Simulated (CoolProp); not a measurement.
The fluid at 298.15 K and 0.37 MPa is compressed adiabatically to 0.795 MPa with isentropic efficiency 1. The same conditions are run with several fluids, on thermodynamics alone (safety and materials aside).

The numbers come from the reference Helmholtz-energy equation of state of each fluid (R134a: Tillner-Roth 1994; R1123: Akasaka 2020; R143a: Lemmon and Jacobsen 2000; C3F8 (R218): Lemmon 2006; CF4 (R14): Platzer 1990) in CoolProp. The equations of Platzer and Polt are older, rougher fits.

```tsv
fluid	work (kJ/kg)	final temperature (K)	final density (kg/m³)
R134a	17.4	…	…
R1123	23.0	328.4	25.6
R143a	21.7	…	…
C3F8 (R218)	9.14	…	68.0
CF4 (R14)	22.3	330.8	25.9
```

Task: Some entries are withheld; supply them.

Result: 
- R134a, final temperature (K): 324.9
- R134a, final density (kg/m³): 34.5
- R143a, final temperature (K): 326.0
- R143a, final density (kg/m³): 27.5
- C3F8 (R218), final temperature (K): 314.7
